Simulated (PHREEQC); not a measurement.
Part of a PHREEQC output (ion-association model, wateq4f.dat) (species under 1e-09 mol/kgw left out):

```
Initial solution 1.

-----------------------------Solution composition------------------------------

	Elements           Molality       Moles

	Cl                5.100e-03   5.100e-03
	Mn(2)             2.400e-03   2.400e-03
	Na                5.100e-03   5.100e-03
	S(6)              2.400e-03   2.400e-03

----------------------------Description of solution----------------------------

                                       pH  =   6.604      Charge balance
                                       pe  =   4.000
                        Activity of water  =   1.000
                 Ionic strength (mol/kgw)  =   1.325e-02
                       Mass of water (kg)  =   1.000e+00
                 Total alkalinity (eq/kg)  =  -1.349e-18
                       Temperature (°C)  =  31.00
                  Electrical balance (eq)  =  -6.418e-17
 Percent error, 100*(Cat-|An|)/(Cat+|An|)  =  -0.00
                               Iterations  =   4
                                  Total H  = 1.110124e+02
                                  Total O  = 5.551582e+01

----------------------------Distribution of species----------------------------

                                               Log       Log       Log    mole V
   Species          Molality    Activity  Molality  Activity     Gamma  cm³/mol

   H+              2.754e-07   2.487e-07    -6.560    -6.604    -0.044      0.00
   OH-             7.049e-08   6.248e-08    -7.152    -7.204    -0.052     (0)
   H2O             5.551e+01   9.998e-01     1.744    -0.000     0.000     18.10
Cl            5.100e-03
   Cl-             5.073e-03   4.499e-03    -2.295    -2.347    -0.052     (0)
   MnCl+           2.687e-05   2.396e-05    -4.571    -4.621    -0.050     (0)
   MnCl2           4.690e-08   4.705e-08    -7.329    -7.327     0.001     (0)
Mn(2)         2.400e-03
   Mn+2            2.040e-03   1.307e-03    -2.690    -2.884    -0.193     (0)
   MnSO4           3.327e-04   3.337e-04    -3.478    -3.477     0.001     (0)
   MnCl+           2.687e-05   2.396e-05    -4.571    -4.621    -0.050     (0)
   MnOH+           2.447e-07   2.182e-07    -6.611    -6.661    -0.050     (0)
   MnCl2           4.690e-08   4.705e-08    -7.329    -7.327     0.001     (0)
Na            5.100e-03
   Na+             5.066e-03   4.510e-03    -2.295    -2.346    -0.051     (0)
   NaSO4-          3.372e-05   3.010e-05    -4.472    -4.521    -0.049     (0)
S(6)          2.400e-03
   SO4-2           2.034e-03   1.283e-03    -2.692    -2.892    -0.200     (0)
   MnSO4           3.327e-04   3.337e-04    -3.478    -3.477     0.001     (0)
   NaSO4-          3.372e-05   3.010e-05    -4.472    -4.521    -0.049     (0)
   HSO4-           3.986e-08   3.547e-08    -7.399    -7.450    -0.051     (0)

------------------------------Saturation indices-------------------------------

  Phase               SI** log IAP   log K(304 K,   1 atm)

  Birnessite      -12.07     31.53   43.60  MnO2
  H2(g)           -21.21    -24.38   -3.18  H2
  H2O(g)           -1.36     -0.00    1.36  H2O
  Halite           -6.29     -4.69    1.60  NaCl
  Hausmannite      -7.39     52.18   59.57  Mn3O4
  Manganite        -4.41     20.93   25.34  MnOOH
  Mirabilite       -6.75     -7.58   -0.84  Na2SO4:10H2O
  MnCl2:4H2O      -10.54     -7.58    2.96  MnCl2:4H2O
  MnSO4            -8.22     -5.78    2.45  MnSO4
  Nsutite         -11.03     31.53   42.56  MnO2
  O2(g)           -38.78    -41.71   -2.93  O2
  Pyrochroite      -4.88     10.32   15.20  Mn(OH)2
  Pyrolusite       -8.91     31.53   40.44  MnO2
  Thenardite       -7.40     -7.58   -0.19  Na2SO4

**For a gas, SI = log10(fugacity). Fugacity = pressure * phi / 1 atm.
  For ideal gases, phi = 1.
```

**Question.** What share of the S does its main species hold, and what mean charge does dissolved S carry?

**Answer.** SO4-2 holds 85 % of the S; over all its species the charge per S is -1.71.

This is a speciation only: nothing precipitates in the calculation. Rows of some solids may be left out of the saturation table. The pe isn't typed and stays at its default of 4, so the indices of metals, sulfur and redox gases mean little.
